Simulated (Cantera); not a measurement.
Input (Python, Cantera) and output of one run.

```python
import numpy as np
import cantera as ct

gas_names = """
    N NO
""".split()
cond_names = """
    NbO2(I) NbO2(II) NbO2(III) NbO2(L) NbO(s) NbO(L)
""".split()


def load(file, names, dense=False):
    # The tables refer to 1 bar. Condensed volumes are neglected.
    table = {s.name: s for s in ct.Species.list_from_file(file)}
    out = []
    for n in names:
        d = dict(table[n].input_data)
        d["thermo"] = dict(d["thermo"], **{"reference-pressure": 1e5})
        if dense:
            d["equation-of-state"] = {"model": "constant-volume", "density": "1e6 g/cm^3"}
        out.append(ct.Species.from_dict(d))
    return out


species = {s.name: s for s in load("nasa_gas.yaml", gas_names) + load("nasa_condensed.yaml", cond_names)}
# Each term lists the table entries of one substance; the one whose range holds T is used.
reactions = {
    'NbO2 + N(g) = NbO + NO(g)':
        [(-1, ['NbO2(I)', 'NbO2(II)', 'NbO2(III)', 'NbO2(L)']), (-1, ['N']), (1, ['NbO(s)', 'NbO(L)']), (1, ['NO'])],
}


def pick(names, T):
    return next(species[n] for n in names if species[n].thermo.min_temp <= T <= species[n].thermo.max_temp)


results = []
for label, terms in reactions.items():
    print(label)
    print("     T/K   dH/kJ  dS/(J/K)   dG/kJ   log10 K")
    for T in [1025, 1075, 1125, 1175, 1225, 1275, 1325, 1375]:
        used = [(nu, pick(names, T)) for nu, names in terms]
        dH = sum(nu * s.thermo.h(T) for nu, s in used) / 1e6
        dS = sum(nu * s.thermo.s(T) for nu, s in used) / 1e3
        dG = dH - T * dS / 1e3
        logK = -dG * 1e6 / (ct.gas_constant * T * np.log(10))
        results.append((label, T, dH, dS, dG, logK, [s.name for _, s in used]))
        print(f"{T:8g} {dH:8.1f} {dS:8.1f} {dG:8.1f} {logK:8.2f}")
```

It prints:

```
NbO2 + N(g) = NbO + NO(g)
     T/K   dH/kJ  dS/(J/K)   dG/kJ   log10 K
    1025    -17.4     31.6    -49.8     2.54
    1075    -18.6     30.5    -51.4     2.50
    1125    -23.3     26.2    -52.7     2.45
    1175    -24.6     25.0    -54.0     2.40
    1225    -25.6     24.2    -55.3     2.36
    1275    -26.4     23.6    -56.4     2.31
    1325    -27.1     23.0    -57.6     2.27
    1375    -27.8     22.5    -58.7     2.23
```

Source: NASA polynomial tables (part measured, part estimated), evaluated in Cantera. NbO: taken at fixed stoichiometry. Condensed species are held in their standard states even where they would react or evaporate.
